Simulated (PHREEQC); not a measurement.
PHREEQC input (ion-association model, phreeqc.dat):

```
SOLUTION 1
  temp 68
  units mmol/kgw
  pH 7 charge
  S(-2) 4.7
  Na 24.4
  Cl 15.22
  Zn 0.11
  Br 3.8
END
```

Output:

```
Initial solution 1.

-----------------------------Solution composition------------------------------

	Elements           Molality       Moles

	Br                3.800e-03   3.800e-03
	Cl                1.522e-02   1.522e-02
	Na                2.440e-02   2.440e-02
	S(-2)             4.700e-03   4.700e-03
	Zn                1.100e-04   1.100e-04

----------------------------Description of solution----------------------------

                                       pH  =   9.690      Charge balance
                                       pe  =   4.000
    Specific Conductance (µS/cm,  68°C)  = 5992
                        Density (g/cm³)  =   0.97999
                               Volume (L)  =   1.02203
                        Activity of water  =   0.999
                 Ionic strength (mol/kgw)  =   2.445e-02
                       Mass of water (kg)  =   1.000e+00
                 Total alkalinity (eq/kg)  =   5.600e-03
                       Temperature (°C)  =  68.00
                  Electrical balance (eq)  =  -2.422e-18
 Percent error, 100*(Cat-|An|)/(Cat+|An|)  =  -0.00
                               Iterations  =  10
                                  Total H  = 1.110179e+02
                                  Total O  = 5.550707e+01

----------------------------Distribution of species----------------------------

                                               Log       Log       Log    mole V
   Species          Molality    Activity  Molality  Activity     Gamma  cm³/mol

   OH-             8.483e-04   7.164e-04    -3.071    -3.145    -0.073     -3.97
   H+              2.338e-10   2.041e-10    -9.631    -9.690    -0.059      0.00
   H2O             5.551e+01   9.992e-01     1.744    -0.000     0.000     18.40
Br            3.800e-03
   Br-             3.800e-03   3.197e-03    -2.420    -2.495    -0.075     25.14
   ZnBr+           8.501e-18   7.218e-18   -17.071   -17.142    -0.071     (0)
   ZnBr2           9.135e-21   9.186e-21   -20.039   -20.037     0.002     (0)
Cl            1.522e-02
   Cl-             1.522e-02   1.288e-02    -1.818    -1.890    -0.073     18.00
   ZnOHCl          1.782e-14   1.792e-14   -13.749   -13.747     0.002     (0)
   ZnCl+           1.841e-15   1.560e-15   -14.735   -14.807    -0.072     12.15
   ZnCl2           2.434e-17   2.447e-17   -16.614   -16.611     0.002     49.99
   ZnCl3-          5.228e-19   4.431e-19   -18.282   -18.353    -0.072     18.79
   ZnCl4-2         7.260e-21   3.852e-21   -20.139   -20.414    -0.275    148.00
H(0)          4.034e-31
   H2              2.017e-31   2.028e-31   -30.695   -30.693     0.002     28.58
Na            2.440e-02
   Na+             2.440e-02   2.079e-02    -1.613    -1.682    -0.070      0.06
   NaOH            1.481e-15   1.489e-15   -14.829   -14.827     0.002     (0)
O(0)          2.702e-19
   O2              1.351e-19   1.358e-19   -18.869   -18.867     0.002     32.71
S(-2)         4.700e-03
   HS-             4.416e-03   3.729e-03    -2.355    -2.428    -0.073     21.16
   Zn(HS)2         1.034e-04   1.040e-04    -3.985    -3.983     0.002     (0)
   S-2             5.457e-05   2.895e-05    -4.263    -4.538    -0.275     (0)
   Zn(HS)3-        6.602e-06   5.605e-06    -5.180    -5.251    -0.071     (0)
   H2S             2.887e-06   2.903e-06    -5.540    -5.537     0.002     37.27
Zn            1.100e-04
   Zn(HS)2         1.034e-04   1.040e-04    -3.985    -3.983     0.002     (0)
   Zn(HS)3-        6.602e-06   5.605e-06    -5.180    -5.251    -0.071     (0)
   Zn(OH)2         2.576e-12   2.590e-12   -11.589   -11.587     0.002     (0)
   ZnOH+           9.388e-13   7.971e-13   -12.027   -12.098    -0.071     (0)
   Zn(OH)3-        4.723e-14   4.010e-14   -13.326   -13.397    -0.071     (0)
   ZnOHCl          1.782e-14   1.792e-14   -13.749   -13.747     0.002     (0)
   Zn+2            1.618e-14   8.584e-15   -13.791   -14.066    -0.275    -27.42
   ZnCl+           1.841e-15   1.560e-15   -14.735   -14.807    -0.072     12.15
   Zn(OH)4-2       5.987e-17   3.112e-17   -16.223   -16.507    -0.284     (0)
   ZnCl2           2.434e-17   2.447e-17   -16.614   -16.611     0.002     49.99
   ZnBr+           8.501e-18   7.218e-18   -17.071   -17.142    -0.071     (0)
   ZnCl3-          5.228e-19   4.431e-19   -18.282   -18.353    -0.072     18.79
   ZnBr2           9.135e-21   9.186e-21   -20.039   -20.037     0.002     (0)
   ZnCl4-2         7.260e-21   3.852e-21   -20.139   -20.414    -0.275    148.00

------------------------------Saturation indices-------------------------------

  Phase               SI** log IAP   log K(341 K,   1 atm)

  H2(g)           -27.56    -30.69   -3.14  H2
  H2O(g)           -0.55     -0.00    0.55  H2O
  H2S(g)           -4.19    -12.12   -7.93  H2S
  Halite           -5.17     -3.57    1.60  NaCl
  O2(g)           -15.78    -18.87   -3.08  O2
  Sphalerite        4.05     -6.80  -10.86  ZnS
  Sulfur           17.84     21.84    4.00  S
  Zn(OH)2(e)       -6.19      5.31   11.50  Zn(OH)2

**For a gas, SI = log10(fugacity). Fugacity = pressure * phi / 1 atm.
  For ideal gases, phi = 1.
```

Precipitation was switched off in this run. Examples of supersaturated solids here: Sphalerite (slow to form). Others may be too. Constants without temperature data keep their 25 °C values here. Rows of some solids may be left out of the saturation table. The pe isn't typed and stays at its default of 4, so the indices of metals, sulfur and redox gases mean little. Solids whose constants lack an enthalpy keep their 25 °C log K in the table.
